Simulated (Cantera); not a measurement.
A perfectly stirred reactor is fed with C2H4 : O2 : N2 = 1 : 7.32 : 27.5 (molar parts), equivalence ratio 0.41, at 100000 Pa; it is adiabatic with a 800 K inlet, and is followed from long to short residence time, starting on the burning branch (τ in s: 0.48, 0.19, 0.072, 0.028, 0.011, 0.0042, 0.0016, 0.00062, 0.00024, 9.2e-05, 3.6e-05, 1.4e-05).

Detailed kinetics in Cantera: GRI-Mech 3.0 (53 species, 325 reactions). GRI-Mech 3.0 was tuned for natural gas; its chemistry of ethylene as a main component is partial and can be far from experiment.

**Question.** What does this change do: pressure from 100000 Pa to 55000 Pa?

**Answer.** 
| quantity | before | after |
|---|---|---|
| blow-out, bracketed by the residence times tried | burning at 92.0 µs, out at 36.0 µs | burning at 92.0 µs, out at 36.0 µs |
| x(C2H4) at τ = 0.480 s | 1.36e-6 | 1.58e-6 |
| x(O2) at τ = 0.480 s | 0.120 | 0.120 |
| x(H) at τ = 0.480 s | 4.61e-6 | 1.26e-5 |
| x(C2H2) at τ = 0.480 s | 5.05e-7 | 4.65e-7 |
| x(CH2CO) at τ = 0.480 s | 7.65e-7 | 9.71e-7 |
| x(C2H4) at τ = 1.60 ms | 3.78e-5 | 4.32e-5 |
| x(O2) at τ = 1.60 ms | 0.121 | 0.121 |
| x(H) at τ = 1.60 ms | 0.000662 | 0.00160 |
| x(C2H2) at τ = 1.60 ms | 2.80e-6 | 2.48e-6 |
| x(CH2CO) at τ = 1.60 ms | 2.93e-5 | 2.96e-5 |

**Question.** What does this change do: inlet temperature 800 to 400 K?

**Answer.** 
```
quantity                                                                      before                                 after
------------------------------------------------  ----------------------------------  ------------------------------------
blow-out, bracketed by the residence times tried  burning at 92.0 µs, out at 36.0 µs  burning at 0.620 ms, out at 0.240 ms
x(C2H4) at τ = 0.480 s                                                       1.36e-6                               5.23e-6
x(O2) at τ = 0.480 s                                                           0.120                                 0.121
x(H) at τ = 0.480 s                                                          4.61e-6                               1.79e-6
x(C2H2) at τ = 0.480 s                                                       5.05e-7                               7.36e-7
x(CH2CO) at τ = 0.480 s                                                      7.65e-7                               3.05e-6
x(C2H4) at τ = 1.60 ms                                                       3.78e-5                              0.000145
x(O2) at τ = 1.60 ms                                                           0.121                                 0.124
x(H) at τ = 1.60 ms                                                         0.000662                              0.000287
x(C2H2) at τ = 1.60 ms                                                       2.80e-6                               3.38e-6
x(CH2CO) at τ = 1.60 ms                                                      2.93e-5                               7.73e-5
```
